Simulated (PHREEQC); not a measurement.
Part of a PHREEQC output (ion-association model, phreeqc.dat) (species under 1e-09 mol/kgw left out):

```
Initial solution 1.

-----------------------------Solution composition------------------------------

	Elements           Molality       Moles

	Cl                5.200e-03   5.200e-03
	Fe(2)             1.200e-02   1.200e-02
	Na                5.200e-03   5.200e-03
	S(6)              4.700e-02   4.700e-02
	Zn                3.500e-02   3.500e-02

----------------------------Description of solution----------------------------

                                       pH  =   5.647      Charge balance
                                       pe  =   4.000
    Specific Conductance (µS/cm,  25°C)  = 5092
                        Density (g/cm³)  =   1.00462
                               Volume (L)  =   1.00314
                        Activity of water  =   0.999
                 Ionic strength (mol/kgw)  =   1.109e-01
                       Mass of water (kg)  =   1.000e+00
                 Total alkalinity (eq/kg)  =   3.034e-17
                       Temperature (°C)  =  25.00
                  Electrical balance (eq)  =  -1.052e-14
 Percent error, 100*(Cat-|An|)/(Cat+|An|)  =  -0.00
                               Iterations  =  12
                                  Total H  = 1.110124e+02
                                  Total O  = 5.569422e+01

----------------------------Distribution of species----------------------------

                                               Log       Log       Log    mole V
   Species          Molality    Activity  Molality  Activity     Gamma  cm³/mol

   H+              2.746e-06   2.255e-06    -5.561    -5.647    -0.086      0.00
   OH-             5.947e-09   4.482e-09    -8.226    -8.348    -0.123     -3.70
   H2O             5.551e+01   9.986e-01     1.744    -0.001     0.000     18.07
Cl            5.200e-03
   Cl-             5.085e-03   3.860e-03    -2.294    -2.413    -0.120     18.35
   ZnCl+           9.359e-05   7.130e-05    -4.029    -4.147    -0.118    -14.10
   FeCl+           2.031e-05   1.575e-05    -4.692    -4.803    -0.110     (0)
   ZnOHCl          3.787e-07   3.885e-07    -6.422    -6.411     0.011     (0)
   ZnCl2           2.810e-07   2.882e-07    -6.551    -6.540     0.011    102.03
   ZnCl3-          1.639e-09   1.248e-09    -8.786    -8.904    -0.118     16.41
Fe(2)         1.200e-02
   Fe+2            7.601e-03   2.956e-03    -2.119    -2.529    -0.410    -21.43
   FeSO4           4.378e-03   4.492e-03    -2.359    -2.348     0.011     18.97
   FeCl+           2.031e-05   1.575e-05    -4.692    -4.803    -0.110     (0)
   FeOH+           5.330e-07   4.140e-07    -6.273    -6.383    -0.110     (0)
   FeHSO4+         8.585e-08   6.658e-08    -7.066    -7.177    -0.110     (0)
Na            5.200e-03
   Na+             4.987e-03   3.886e-03    -2.302    -2.410    -0.108     -1.07
   NaSO4-          2.128e-04   1.664e-04    -3.672    -3.779    -0.107     16.47
S(6)          4.700e-02
   SO4-2           2.373e-02   8.544e-03    -1.625    -2.068    -0.444     15.65
   ZnSO4           1.340e-02   1.375e-02    -1.873    -1.862     0.011     21.71
   FeSO4           4.378e-03   4.492e-03    -2.359    -2.348     0.011     18.97
   Zn(SO4)2-2      2.640e-03   9.546e-04    -2.578    -3.020    -0.442    -11.18
   NaSO4-          2.128e-04   1.664e-04    -3.672    -3.779    -0.107     16.47
   HSO4-           2.416e-06   1.873e-06    -5.617    -5.727    -0.110     40.55
   FeHSO4+         8.585e-08   6.658e-08    -7.066    -7.177    -0.110     (0)
Zn            3.500e-02
   Zn+2            1.886e-02   6.862e-03    -1.724    -2.164    -0.439    -24.65
   ZnSO4           1.340e-02   1.375e-02    -1.873    -1.862     0.011     21.71
   Zn(SO4)2-2      2.640e-03   9.546e-04    -2.578    -3.020    -0.442    -11.18
   ZnCl+           9.359e-05   7.130e-05    -4.029    -4.147    -0.118    -14.10
   ZnOH+           4.297e-06   3.332e-06    -5.367    -5.477    -0.110     (0)
   ZnOHCl          3.787e-07   3.885e-07    -6.422    -6.411     0.011     (0)
   ZnCl2           2.810e-07   2.882e-07    -6.551    -6.540     0.011    102.03
   Zn(OH)2         1.652e-08   1.694e-08    -7.782    -7.771     0.011     (0)
   ZnCl3-          1.639e-09   1.248e-09    -8.786    -8.904    -0.118     16.41

------------------------------Saturation indices-------------------------------

  Phase               SI** log IAP   log K(298 K,   1 atm)

  H2(g)           -19.34    -22.44   -3.10  H2
  H2O(g)           -1.50     -0.00    1.50  H2O
  Halite           -6.39     -4.82    1.57  NaCl
  Melanterite      -2.39     -4.60   -2.21  FeSO4:7H2O
  O2(g)           -44.60    -47.49   -2.89  O2
  Zn(OH)2(e)       -2.37      9.13   11.50  Zn(OH)2

**For a gas, SI = log10(fugacity). Fugacity = pressure * phi / 1 atm.
  For ideal gases, phi = 1.
```

**Question.** What share of the S does its main species hold, and what mean charge does dissolved S carry?

**Answer.** SO4-2 holds 50 % of the S; over all its species the charge per S is -1.13.

Precipitation was switched off in this run. Rows of some solids may be left out of the saturation table. The pe isn't typed and stays at its default of 4, so the indices of metals, sulfur and redox gases mean little. The printed conductance leaves out ions that have no diffusion coefficient in the database.
